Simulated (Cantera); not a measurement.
Input: 1 mol TiN, 1.8 mol H2O, 53 mol H2, held at 1500 K and 9.00 Pa.

These are equilibrium values from Cantera (NASA tables, ideal gas, pure condensed phases), not measurements of a reactor. Candidate condensed phases: H2O, Ti, TiN, TiO, TiO2, Ti2O3, Ti3O5, Ti4O7; 27 gas species. The numbers say what is thermodynamically allowed, not how fast it happens.

Base state: H2 0.987, N2 0.00903, H2O 0.00241, H 0.00184 (mole fractions); condensed: Ti3O5(s).

### Question
What changes in the equilibrium state with this change: TiN replaced by BN?

### Answer
```tsv
species	before	after
H2	0.987	0.972
HBO2	0	0.0103
N2	0.00903	0.00895
HBO	0	0.00299
B2O3	0	0.00215
BO	0	0.000147
B2O2	0	6.84e-5
H2O	0.00241	0.00184
Ti3O5(s), mol	0.333	0
```
Further candidate phases: B, BN, B2O3, B3O3H3.
